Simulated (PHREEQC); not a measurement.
Part of a PHREEQC output (ion-association model, wateq4f.dat) (species under 1e-09 mol/kgw left out):

```
Initial solution 1.

-----------------------------Solution composition------------------------------

	Elements           Molality       Moles

	Cl                2.100e-01   2.100e-01
	Na                2.178e-01   2.178e-01
	P                 1.500e-01   1.500e-01
	Se(6)             3.900e-03   3.900e-03

----------------------------Description of solution----------------------------

                                       pH  =   1.538      Charge balance
                                       pe  =   4.000
                        Activity of water  =   0.989
                 Ionic strength (mol/kgw)  =   2.571e-01
                       Mass of water (kg)  =   1.000e+00
                 Total alkalinity (eq/kg)  =  -1.500e-01
                       Temperature (°C)  =  25.00
                  Electrical balance (eq)  =  -5.048e-16
 Percent error, 100*(Cat-|An|)/(Cat+|An|)  =  -0.00
                               Iterations  =  11
                                  Total H  = 1.114624e+02
                                  Total O  = 5.612182e+01

----------------------------Distribution of species----------------------------

                                               Log       Log       Log    mole V
   Species          Molality    Activity  Molality  Activity     Gamma  cm³/mol

   H+              3.675e-02   2.896e-02    -1.435    -1.538    -0.103      0.00
   H2O             5.551e+01   9.895e-01     1.744    -0.005     0.000     18.07
Cl            2.100e-01
   Cl-             2.100e-01   1.454e-01    -0.678    -0.837    -0.160     (0)
Na            2.178e-01
   Na+             2.178e-01   1.593e-01    -0.662    -0.798    -0.136     (0)
   NaHPO4-         2.537e-08   1.854e-08    -7.596    -7.732    -0.136     (0)
P             1.500e-01
   H3PO4           1.119e-01   1.187e-01    -0.951    -0.925     0.026     (0)
   H2PO4-          3.810e-02   2.785e-02    -1.419    -1.555    -0.136     (0)
   HPO4-2          2.190e-07   5.971e-08    -6.660    -7.224    -0.564     (0)
   NaHPO4-         2.537e-08   1.854e-08    -7.596    -7.732    -0.136     (0)
Se(6)         3.900e-03
   SeO4-2          2.548e-03   7.535e-04    -2.594    -3.123    -0.529     (0)
   HSeO4-          1.352e-03   9.973e-04    -2.869    -3.001    -0.132     (0)

------------------------------Saturation indices-------------------------------

  Phase               SI** log IAP   log K(298 K,   1 atm)

  H2(g)           -11.08    -14.23   -3.15  H2
  H2O(g)           -1.51     -0.00    1.51  H2O
  Halite           -3.22     -1.64    1.58  NaCl
  O2(g)           -61.04    -63.94   -2.89  O2

**For a gas, SI = log10(fugacity). Fugacity = pressure * phi / 1 atm.
  For ideal gases, phi = 1.
```

### Question
What share of the P does its main species hold, and what mean charge does dissolved P carry?

### Answer
H3PO4 holds 75 % of the P; over all its species the charge per P is -0.25.

This is a speciation only: nothing precipitates in the calculation. Species that the database lacks are ignored. H3PO4, which wateq4f.dat lacks, is added to it with the constant of phreeqc.dat. Rows of some solids may be left out of the saturation table. The pe isn't typed and stays at its default of 4, so the indices of metals, sulfur and redox gases mean little.
